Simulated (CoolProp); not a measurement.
A simple Rankine cycle with diethyl ether: condensing at 306.15 K, boiler at 1.51 MPa, turbine inlet 453.8 K, turbine efficiency 0.85, pump efficiency 0.8, no recuperator. Each further row changes one setting.

The numbers come from the reference Helmholtz-energy equation of state, Thol 2014 in CoolProp.

```tsv
case	thermal efficiency (%)	net work (kJ/kg)	heat in (kJ/kg)	turbine exit temperature (K)	volume ratio over the turbine
as stated	16.1	98.4	609	388.7	16.1
turbine inlet 473.8 K	16.0	105	656	409.5	15.7
condensing temperature 298.15 K	17.3	109	628	382.9	21.5
boiler pressure 1.06 MPa	14.4	89.5	621	399.5	10.8
turbine efficiency 0.75	14.2	86.5	609	394.8	16.4
```
